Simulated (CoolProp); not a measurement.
The fluid at 293.15 K and 0.407 MPa is throttled through a valve to 0.116 MPa with no heat exchange. The same conditions are run with several fluids, on thermodynamics alone (safety and materials aside).

Values from CoolProp's reference Helmholtz-energy equation of state of each fluid (CHF3 (R23): Penoncello 2003; hydrogen sulfide: Lemmon 2006; C2F6 (R116): Lemmon 2006; dry air: Lemmon 2000; CH3F (R41): Lemmon 2006). Blends and air are pseudo-pure fits.

Task: Rank CHF3 (R23), hydrogen sulfide, C2F6 (R116), dry air, CH3F (R41) by temperature change (K), highest first.

Result: dry air (-0.7), C2F6 (R116) (-2.6), CHF3 (R23) (-4.0), hydrogen sulfide (-5.3), CH3F (R41) (-5.6)

```csv
fluid,final density (kg/m³)
CHF3 (R23),3.41
hydrogen sulfide,1.67
C2F6 (R116),6.72
dry air,1.38
CH3F (R41),1.67
```
